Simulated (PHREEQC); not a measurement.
PHREEQC input (ion-association model, wateq4f.dat):

```
SOLUTION_SPECIES
  PO4-3 + 3H+ = H3PO4  # constants of phreeqc.dat
    -log_k 21.721
    -delta_h -10.1 kJ
SOLUTION 1
  temp 70
  units mmol/kgw
  pH 7 charge
  C(4) 19
  K 64
  N(5) 8.7
  Fe(3) 2.9
  P 26
END
```

Output (species under 1e-10 mol/kgw left out):

```
Initial solution 1.

-----------------------------Solution composition------------------------------

	Elements           Molality       Moles

	C(4)              1.900e-02   1.900e-02
	Fe(3)             2.900e-03   2.900e-03
	K                 6.400e-02   6.400e-02
	N(5)              8.700e-03   8.700e-03
	P                 2.600e-02   2.600e-02

----------------------------Description of solution----------------------------

                                       pH  =   6.853      Charge balance
                                       pe  =   4.000
                        Activity of water  =   0.998
                 Ionic strength (mol/kgw)  =   7.757e-02
                       Mass of water (kg)  =   1.000e+00
                 Total alkalinity (eq/kg)  =   3.220e-02
                       Total CO2 (mol/kg)  =   1.900e-02
                       Temperature (°C)  =  70.00
                  Electrical balance (eq)  =   3.392e-10
 Percent error, 100*(Cat-|An|)/(Cat+|An|)  =   0.00
                               Iterations  =   6
                                  Total H  = 1.110740e+02
                                  Total O  = 5.569809e+01

----------------------------Distribution of species----------------------------

                                               Log       Log       Log    mole V
   Species          Molality    Activity  Molality  Activity     Gamma  cm³/mol

   OH-             1.436e-06   1.097e-06    -5.843    -5.960    -0.117     (0)
   H+              1.703e-07   1.402e-07    -6.769    -6.853    -0.084      0.00
   H2O             5.551e+01   9.980e-01     1.744    -0.001     0.000     18.43
C(4)          1.900e-02
   HCO3-           1.554e-02   1.225e-02    -1.808    -1.912    -0.103     (0)
   CO2             3.441e-03   3.503e-03    -2.463    -2.456     0.008     (0)
   CO3-2           1.684e-05   6.508e-06    -4.774    -5.187    -0.413     (0)
Fe(3)         2.900e-03
   Fe(OH)3         2.237e-03   2.277e-03    -2.650    -2.643     0.008     (0)
   Fe(OH)2+        5.730e-04   4.518e-04    -3.242    -3.345    -0.103     (0)
   Fe(OH)4-        9.023e-05   7.114e-05    -4.045    -4.148    -0.103     (0)
   FeOH+2          1.154e-07   4.351e-08    -6.938    -7.361    -0.423     (0)
   FeH2PO4+2       6.137e-10   2.372e-10    -9.212    -9.625    -0.413     (0)
   FeHPO4+         5.924e-10   4.678e-10    -9.227    -9.330    -0.103     (0)
K             6.400e-02
   K+              6.338e-02   4.854e-02    -1.198    -1.314    -0.116     (0)
   KHPO4-          6.153e-04   4.852e-04    -3.211    -3.314    -0.103     (0)
N(5)          8.700e-03
   NO3-            8.700e-03   6.579e-03    -2.060    -2.182    -0.121     (0)
P             2.600e-02
   HPO4-2          1.359e-02   5.126e-03    -1.867    -2.290    -0.423     (0)
   H2PO4-          1.179e-02   9.299e-03    -1.928    -2.032    -0.103     (0)
   KHPO4-          6.153e-04   4.852e-04    -3.211    -3.314    -0.103     (0)
   PO4-3           3.229e-07   3.600e-08    -6.491    -7.444    -0.953     (0)
   H3PO4           3.006e-07   3.060e-07    -6.522    -6.514     0.008     (0)
   FeH2PO4+2       6.137e-10   2.372e-10    -9.212    -9.625    -0.413     (0)
   FeHPO4+         5.924e-10   4.678e-10    -9.227    -9.330    -0.103     (0)

------------------------------Saturation indices-------------------------------

  Phase               SI** log IAP   log K(343 K,   1 atm)

  CO2(g)           -0.61     -2.46   -1.85  CO2
  Fe(OH)3(a)        2.64      7.53    4.89  Fe(OH)3
  Goethite          9.93      7.53   -2.39  FeOOH
  H2(g)           -21.71    -25.03   -3.32  H2
  H2O(g)           -0.50     -0.00    0.50  H2O
  Hematite         22.04     15.07   -6.97  Fe2O3
  Maghemite         8.68     15.07    6.39  Fe2O3
  O2(g)           -26.62    -29.71   -3.09  O2
  Strengite         6.13    -20.47  -26.60  FePO4:2H2O

**For a gas, SI = log10(fugacity). Fugacity = pressure * phi / 1 atm.
  For ideal gases, phi = 1.
```

No solid was allowed to form. Saturation is exceeded, for instance for Strengite, Hematite (slow to form); the values hold only as long as no solid forms. Complexes and solids missing from the database can't appear. H3PO4, which wateq4f.dat lacks, is added to it with the constant of phreeqc.dat. At this temperature some constants are extrapolated from 25 °C, and those without enthalpy data are left unchanged. Rows of some solids may be left out of the saturation table. The pe isn't typed and stays at its default of 4, so the indices of metals, sulfur and redox gases mean little. Solids whose constants lack an enthalpy keep their 25 °C log K in the table.
